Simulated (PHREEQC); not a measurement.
PHREEQC input (Pitzer model, pitzer.dat):

```
SOLUTION 1
  temp 20
  units mol/kgw
  pH 7 charge
  S(6) 0.28
  C(4) 0.0059
  Na 0.0059
END
```

Output (species under 1e-12 mol/kgw left out):

```
Initial solution 1.

-----------------------------Solution composition------------------------------

	Elements           Molality       Moles

	C(4)              5.900e-03   5.900e-03
	Na                5.900e-03   5.900e-03
	S(6)              2.800e-01   2.800e-01

----------------------------Description of solution----------------------------

                                       pH  =   0.575      Charge balance
                                       pe  =   4.000
    Specific Conductance (µS/cm,  20°C)  = 90277
                        Density (g/cm³)  =   1.01600
                               Volume (L)  =   1.01167
                        Activity of water  =   0.990
                 Ionic strength (mol/kgw)  =   4.201e-01
                       Mass of water (kg)  =   1.000e+00
                 Total alkalinity (eq/kg)  =  -5.541e-01
                       Total CO2 (mol/kg)  =   5.900e-03
                       Temperature (°C)  =  20.00
                  Electrical balance (eq)  =  -1.988e-11
 Percent error, 100*(Cat-|An|)/(Cat+|An|)  =  -0.00
                               Iterations  =  19
                         Gamma iterations  =   4
                      Osmotic coefficient  =   0.89348
                         Density of water  =   0.99820
                                  Total H  = 1.115665e+02
                                  Total O  = 5.663802e+01

----------------------------Distribution of species----------------------------

                                                    MacInnes  MacInnes
                                MacInnes       Log       Log       Log    mole V
   Species          Molality    Activity  Molality  Activity     Gamma  cm³/mol

   H+              3.442e-01   2.662e-01    -0.463    -0.575    -0.112      0.00
   H2O             5.551e+01   9.898e-01     1.744    -0.004     0.000     18.05
C(4)          5.900e-03
   CO2             5.900e-03   5.960e-03    -2.229    -2.225     0.004     34.19
   HCO3-           1.763e-08   9.422e-09    -7.754    -8.026    -0.272     25.64
Na            5.900e-03
   Na+             5.900e-03   4.483e-03    -2.229    -2.348    -0.119     -0.95
S(6)          2.800e-01
   HSO4-           2.099e-01   1.529e-01    -0.678    -0.816    -0.138     40.43
   SO4-2           7.007e-02   6.921e-03    -1.154    -2.160    -1.005     16.89

------------------------------Saturation indices-------------------------------

  Phase               SI** log IAP   log K(293 K,   1 atm)

  Burkeite        -35.48    -36.25   -0.77  Na6CO3(SO4)2
  CO2(g)           -0.82     -2.22   -1.41  CO2
  H2O(g)           -1.64     -0.00    1.63  H2O
  Mirabilite       -5.44     -6.90   -1.46  Na2SO4:10H2O
  Nahcolite       -10.02    -20.76  -10.74  NaHCO3
  Natron          -21.75    -22.58   -0.82  Na2CO3:10H2O
  Thenardite       -6.58     -6.86   -0.28  Na2SO4
  Trona           -31.92    -43.30  -11.38  Na3H(CO3)2:2H2O

**For a gas, SI = log10(fugacity). Fugacity = pressure * phi / 1 atm.
  For ideal gases, phi = 1.
```

This is a speciation only: nothing precipitates in the calculation. Rows of some solids may be left out of the saturation table. The pe isn't typed and stays at its default of 4, so the indices of metals, sulfur and redox gases mean little.
